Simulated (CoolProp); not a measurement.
n-dodecane at 293.15 K and 2.2 MPa is throttled through a valve to 1.21 MPa with no heat exchange. Each further row changes one setting.

Values from CoolProp's reference Helmholtz-energy equation of state, Lemmon 2004. It is a short technical equation, of lower accuracy than the large ones.

```
case                       temperature change (K)  final density (kg/m³)
-------------------------  ----------------------  ---------------------
as stated                              (withheld)                    750
outlet pressure 0.363 MPa              (withheld)             (withheld)
outlet pressure 1.57 MPa               (withheld)                    750
```

Q: Complete the blanks.

A: 
- as stated, temperature change (K): +0.4
- outlet pressure 0.363 MPa, temperature change (K): +0.8
- outlet pressure 0.363 MPa, final density (kg/m³): 749
- outlet pressure 1.57 MPa, temperature change (K): +0.3
